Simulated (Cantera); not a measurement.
## SiH2Cl2 + NO (silicon oxide and oxynitride deposition)

Input: 1 mol SiH2Cl2, a varied amount of NO, equilibrated at 10.0 mbar.

Equilibrium computed with Cantera from the NASA thermochemical tables; the gas is ideal and each condensed phase is pure. Candidate condensed phases: H2O, NH4Cl, Si, SiO2, Si2N2O, Si3N4; 47 gas species. Mutual solubility and eutectic melting of coexisting phases are not modelled. The tables' values for SiCl3 are old estimates. The tables hold silica as quartz up to 1696 K and as liquid above; real silica turns to tridymite and cristobalite and melts near 1996 K. The numbers say what is thermodynamically allowed, not how fast it happens.

Stable condensed phases:

```
T in °C \ n(NO) in mol
         0.16 0.28 0.49 0.87  1.6  2.7  4.9
   1827     A    B    B    B    C    C    C
   1677     A    B    B    B    C    C    C
   1527     A    B    B    C    C    C    C
   1377     D    D    E    E    C    C    C
   1227     F    E    E    E    E    C    C
   1077     G    E    E    E    E    C    C
    927     G    G    E    E    E    C    C
    777     G    G    E    E    E    C    C
    627     G    G    E    E    E    C    C
    477     G    G    E    E    E    C    C
    327     G    G    E    E    E    C    C
```

A: Si; B: gas only; C: SiO2; D: Si2N2O; E: SiO2 + Si2N2O; F: Si + Si2N2O; G: Si + SiO2 + Si2N2O.
